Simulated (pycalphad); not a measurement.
An equivalent pycalphad script:

```python
from pycalphad import Database, equilibrium, calculate, variables as v
import numpy as np
db = Database('COST507.tdb')
comps = ['AL', 'SI', 'C', 'VA']
phases = ['AL4C3', 'AL4SIC4', 'AL8SIC7', 'CSI', 'DIAMOND_A4', 'FCC_A1', 'GRAPHITE', 'LIQUID']
eq = equilibrium(db, comps, phases, {v.X('SI'): 0.1291, v.X('C'): 0.1566, v.T: np.arange(3050, 499, -50), v.P: 101325, v.N: 1}, output=['HM', 'SM'])
```

CALPHAD calculation (pycalphad, COST 507 light-alloy database (1999)), 1 atm. No gas phase is included, though pure Al would boil below 3050 K. These are 1990s assessments: newer ones move some temperatures and phases. Phase fractions are per mole of atoms.

Results at three of the temperatures:

```
T = 2850.00 K, P = 101325 Pa, N = 1 mol of atoms
G = -209088 J/mol, H = 110578 J/mol, S = 112.16 J/(mol K)  (SER reference)
chemical potentials (J/mol): Al -225841, Si -234256, C -111922
phase             fraction      x(Al)      x(Si)       x(C)
LIQUID              1.0000     0.7143     0.1291     0.1566
```

```
T = 2700.00 K, P = 101325 Pa, N = 1 mol of atoms
G = -192385 J/mol, H = 106032 J/mol, S = 110.52 J/(mol K)  (SER reference)
chemical potentials (J/mol): Al -209319, Si -216295, C -95432
phase             fraction      x(Al)      x(Si)       x(C)
LIQUID              1.0000     0.7143     0.1291     0.1566
```

```
T = 850.00 K, P = 101325 Pa, N = 1 mol of atoms
G = -38291 J/mol, H = 2456 J/mol, S = 47.94 J/(mol K)  (SER reference)
chemical potentials (J/mol): Al -33077, Si -23592, C -74193
phase             fraction      x(Al)      x(Si)       x(C)
FCC_A1              0.5661     0.9851     0.0149   5.93e-13
AL4SIC4             0.3523     0.4444     0.1111     0.4444
DIAMOND_A4          0.0815   8.94e-07     1.0000   8.84e-11
```

Changes of the phase set, refined by bisection:

| T (K) | phases above | phases below |
|---|---|---|
| 2401.9 | LIQUID | GRAPHITE + LIQUID |
| 2367.8 | GRAPHITE + LIQUID | AL4C3 + GRAPHITE + LIQUID |
| 2366.2 | AL4C3 + GRAPHITE + LIQUID | AL4C3 + LIQUID |
| 2134.9 | AL4C3 + LIQUID | AL4C3 + AL8SIC7 + LIQUID |
| 1948.5 | AL4C3 + AL8SIC7 + LIQUID | AL8SIC7 + LIQUID |
| 1644.5 | AL8SIC7 + LIQUID | AL4SIC4 + AL8SIC7 + LIQUID |
| 1416.9 | AL4SIC4 + AL8SIC7 + LIQUID | AL4SIC4 + LIQUID |
| 879.6 | AL4SIC4 + LIQUID | AL4SIC4 + DIAMOND_A4 + LIQUID |
| 850.1 | AL4SIC4 + DIAMOND_A4 + LIQUID | AL4SIC4 + DIAMOND_A4 + FCC_A1 |
| 698 ± 1 | AL4SIC4 + DIAMOND_A4 + FCC_A1 | AL8SIC7 + DIAMOND_A4 + FCC_A1 |

Database names, with the compositions (at.%) that they take in these runs: AL4C3: Al 55 C 43 Si 1; AL8SIC7: Al 50 C 44 Si 6; AL4SIC4: Al 44 C 44 Si 11. FCC_A1 is fcc; DIAMOND_A4 is diamond (Si).
